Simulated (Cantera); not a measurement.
An isothermal, constant-pressure homogeneous reactor starts with CH4 : CO2 = 1 : 1.7 (molar parts), at 1400 K and 1.50 bar. Integrator tolerance rtol = 1e-08.

Cantera simulation using GRI-Mech 3.0 (53 species, 325 reactions); the numbers are that mechanism's predictions, not measurements.

Problem. What does this change do: pressure from 1.50 bar to 0.300 bar?

Solution. 
```csv
quantity,before,after
x(CH4) at 100 s,0.0576 (gas-phase equilibrium 7.98e-6),0.0321 (gas-phase equilibrium 3.19e-7)
x(CO2) at 100 s,0.139 (gas-phase equilibrium 0.0613),0.155 (gas-phase equilibrium 0.0613)
x(H2O2) at 100 s,<1e-12 (gas-phase equilibrium <1e-12),<1e-12 (gas-phase equilibrium <1e-12)
x(CH3) at 100 s,1.00e-5 (gas-phase equilibrium 1.10e-9),1.21e-5 (gas-phase equilibrium 9.82e-11)
x(O2) at 100 s,<1e-12 (gas-phase equilibrium <1e-12),<1e-12 (gas-phase equilibrium <1e-12)
x(OH) at 100 s,2.53e-8 (gas-phase equilibrium 1.20e-8),6.62e-8 (gas-phase equilibrium 2.68e-8)
x(CH2CO) at 100 s,4.68e-6 (gas-phase equilibrium 9.65e-11),1.38e-5 (gas-phase equilibrium 3.86e-12)
```

Problem. What does this change do: pressure from 1.50 bar to 6.10 bar?

Solution. 
| quantity | before | after |
|---|---|---|
| x(CH4) at 100 s | 0.0576 (gas-phase equilibrium 7.98e-6) | 0.0912 (gas-phase equilibrium 0.000132) |
| x(CO2) at 100 s | 0.139 (gas-phase equilibrium 0.0613) | 0.154 (gas-phase equilibrium 0.0614) |
| x(H2O2) at 100 s | <1e-12 (gas-phase equilibrium <1e-12) | <1e-12 (gas-phase equilibrium <1e-12) |
| x(CH3) at 100 s | 1.00e-5 (gas-phase equilibrium 1.10e-9) | 8.53e-6 (gas-phase equilibrium 8.98e-9) |
| x(O2) at 100 s | <1e-12 (gas-phase equilibrium <1e-12) | <1e-12 (gas-phase equilibrium <1e-12) |
| x(OH) at 100 s | 2.53e-8 (gas-phase equilibrium 1.20e-8) | 1.28e-8 (gas-phase equilibrium 5.94e-9) |
| x(CH2CO) at 100 s | 4.68e-6 (gas-phase equilibrium 9.65e-11) | 2.74e-6 (gas-phase equilibrium 1.59e-9) |
